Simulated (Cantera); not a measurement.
Feed: 1 mol SiC, 0.062 mol CO2, 170 mol N2, held at 900 °C and 1 atm.

Method: chemical equilibrium by Gibbs-energy minimisation in Cantera with the NASA 1993 tables (ideal gas, pure condensed phases). Candidate condensed phases: C, Si, SiC, SiO2, Si2N2O, Si3N4; 34 gas species. N2 is the only nitrogen source here; it is nearly inert below about 1500 K, so the nitride shown seldom forms there in practice. Mutual solubility and eutectic melting of coexisting phases are not modelled. Rates play no part.

Base state: N2 1.00 (mole fractions); condensed: C(graphite) + Si2N2O(s) + Si3N4(s).

What changes in the equilibrium state with this change: CO2 from 0.062 to 1.3 mol?


```
species               before    after
-------------------  -------  -------
N2                      1.00    0.991
CO                   5.73e-8  0.00870
C(graphite), mol        1.06    0.810
Si2N2O(s), mol         0.124    0.297
Si3N4(s), mol          0.251        0
SiO2(β-quartz), mol        0    0.406
```
The tables hold silica as quartz up to 1696 K and as liquid above; real silica turns to tridymite and cristobalite and melts near 1996 K.
